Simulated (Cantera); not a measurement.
Input (Python, Cantera) and output of one run.

```python
import numpy as np
import cantera as ct

gas_names = """
    H2 HCL
""".split()
cond_names = """
    TiCL2(s) Ti2O3(a) Ti2O3(b) Ti2O3(L) TiO(a) TiO(b) TiO(L)
""".split()


# ... load() reads the species with a 1 bar reference pressure and builds the phases ...
species = {s.name: s for s in load("nasa_gas.yaml", gas_names) + load("nasa_condensed.yaml", cond_names)}
# Each term lists the table entries of one substance; the one whose range holds T is used.
reactions = {
    'H2(g) + TiCl2 + Ti2O3 = 2 HCl(g) + 3 TiO':
        [(-1, ['H2']), (-1, ['TiCL2(s)']), (-1, ['Ti2O3(a)', 'Ti2O3(b)', 'Ti2O3(L)']), (2, ['HCL']), (3, ['TiO(a)', 'TiO(b)', 'TiO(L)'])],
}


def pick(names, T):
    return next(species[n] for n in names if species[n].thermo.min_temp <= T <= species[n].thermo.max_temp)


results = []
for label, terms in reactions.items():
    print(label)
    print("     T/K   dH/kJ  dS/(J/K)   dG/kJ   log10 K")
    for T in [723, 823, 923, 1023, 1123, 1223]:
        used = [(nu, pick(names, T)) for nu, names in terms]
        dH = sum(nu * s.thermo.h(T) for nu, s in used) / 1e6
        dS = sum(nu * s.thermo.s(T) for nu, s in used) / 1e3
        dG = dH - T * dS / 1e3
        logK = -dG * 1e6 / (ct.gas_constant * T * np.log(10))
        results.append((label, T, dH, dS, dG, logK, [s.name for _, s in used]))
        print(f"{T:8g} {dH:8.1f} {dS:8.1f} {dG:8.1f} {logK:8.2f}")
```

Output:

```
H2(g) + TiCl2 + Ti2O3 = 2 HCl(g) + 3 TiO
     T/K   dH/kJ  dS/(J/K)   dG/kJ   log10 K
     723    209.9    154.8     98.0    -7.08
     823    207.0    151.0     82.7    -5.25
     923    204.4    148.0     67.7    -3.83
    1023    202.1    145.7     53.1    -2.71
    1123    200.2    143.9     38.6    -1.79
    1223    198.5    142.5     24.3    -1.04
```

Source: NASA polynomial tables (part measured, part estimated), evaluated in Cantera. TiO: taken at fixed stoichiometry. Condensed species are held in their standard states even where they would react or evaporate.
